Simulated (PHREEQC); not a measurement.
PHREEQC input (ion-association model, phreeqc.dat):

```
SOLUTION 1
  temp 25
  units mol/kgw
  pH 7 charge
  S(6) 0.0057
END
```

Output (species under 1e-10 mol/kgw left out):

```
Initial solution 1.

-----------------------------Solution composition------------------------------

	Elements           Molality       Moles

	S(6)              5.700e-03   5.700e-03

----------------------------Description of solution----------------------------

                                       pH  =   2.075      Charge balance
                                       pe  =   4.000
    Specific Conductance (µS/cm,  25°C)  = 3593
                        Density (g/cm³)  =   0.99746
                               Volume (L)  =   1.00310
                        Activity of water  =   1.000
                 Ionic strength (mol/kgw)  =   1.289e-02
                       Mass of water (kg)  =   1.000e+00
                 Total alkalinity (eq/kg)  =  -1.140e-02
                       Temperature (°C)  =  25.00
                  Electrical balance (eq)  =   1.405e-16
 Percent error, 100*(Cat-|An|)/(Cat+|An|)  =   0.00
                               Iterations  =  10
                                  Total H  = 1.110238e+02
                                  Total O  = 5.552902e+01

----------------------------Distribution of species----------------------------

                                               Log       Log       Log    mole V
   Species          Molality    Activity  Molality  Activity     Gamma  cm³/mol

   H+              9.297e-03   8.413e-03    -2.032    -2.075    -0.043      0.00
   H2O             5.551e+01   9.997e-01     1.744    -0.000     0.000     18.07
S(6)          5.700e-03
   SO4-2           3.597e-03   2.292e-03    -2.444    -2.640    -0.196     14.82
   HSO4-           2.103e-03   1.874e-03    -2.677    -2.727    -0.050     40.35

------------------------------Saturation indices-------------------------------

  Phase               SI** log IAP   log K(298 K,   1 atm)

  H2(g)           -12.20    -15.30   -3.10  H2
  H2O(g)           -1.50     -0.00    1.50  H2O
  O2(g)           -58.89    -61.78   -2.89  O2

**For a gas, SI = log10(fugacity). Fugacity = pressure * phi / 1 atm.
  For ideal gases, phi = 1.
```

This is a speciation only: nothing precipitates in the calculation. Rows of some solids may be left out of the saturation table. The pe isn't typed and stays at its default of 4, so the indices of metals, sulfur and redox gases mean little.
